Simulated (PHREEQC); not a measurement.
PHREEQC input (ion-association model, phreeqc.dat):

```
SOLUTION 1
  temp 25
  units mmol/kgw
  pH 7 charge
END
USE solution 1
INCREMENTAL_REACTIONS true
KINETICS 1
  Quartz
    -formula SiO2
    -m0 0.67
    -parms 2 1
  -steps 20000 11700 18500 29400 46400 74000 117000 185000 294000 464000 740000 1.17e+06 1.85e+06 2.94e+06 4.64e+06 7.4e+06
  -cvode true
EQUILIBRIUM_PHASES 1
  O2(g) -0.68 10
SELECTED_OUTPUT 1
  -reset false
  -pH true
  -pe true
  -ionic_strength true
  -water true
  -kinetic_reactants Quartz
  -totals Si
  -molalities H+ H4SiO4 OH- O2 H3SiO4- H2SiO4-2
  -saturation_indices Quartz
PRINT
  -reset false
END
```

Selected output (columns that matter, 12 of 16 rows; time (s) added in front):

```
time (s)	pH	mu	Si	m_H+	m_H4SiO4	m_OH-	si_Quartz	dk_Quartz
20000	6.9974	1.0064e-07	5.4459e-10	1.0064e-07	5.4379e-10	1.0064e-07	-5.2842	-5.4459e-10
31700	6.9974	1.0064e-07	8.6317e-10	1.0064e-07	8.6191e-10	1.0064e-07	-5.0841	-3.1858e-10
79600	6.9974	1.0064e-07	2.1674e-09	1.0064e-07	2.1643e-09	1.0064e-07	-4.6843	-8.0053e-10
126000	6.9974	1.0065e-07	3.4308e-09	1.0065e-07	3.4258e-09	1.0064e-07	-4.4848	-1.2634e-09
200000	6.9974	1.0065e-07	5.4457e-09	1.0065e-07	5.4377e-09	1.0064e-07	-4.2842	-2.0149e-09
502000	6.9973	1.0065e-07	1.3668e-08	1.0065e-07	1.3648e-08	1.0063e-07	-3.8845	-5.0368e-09
796000	6.9973	1.0066e-07	2.1672e-08	1.0066e-07	2.164e-08	1.0063e-07	-3.6843	-8.0037e-09
2e+06	6.9972	1.0068e-07	5.444e-08	1.0068e-07	5.4361e-08	1.006e-07	-3.2843	-2.0138e-08
3.17e+06	6.9971	1.0071e-07	8.627e-08	1.0071e-07	8.6144e-08	1.0058e-07	-3.0844	-3.183e-08
5.02e+06	6.997	1.0074e-07	1.3657e-07	1.0074e-07	1.3637e-07	1.0054e-07	-2.8849	-5.0303e-08
1.26e+07	6.9963	1.0089e-07	3.4236e-07	1.0089e-07	3.4186e-07	1.0039e-07	-2.4857	-1.2591e-07
2e+07	6.9957	1.0104e-07	5.4283e-07	1.0104e-07	5.4204e-07	1.0025e-07	-2.2856	-2.0047e-07
```
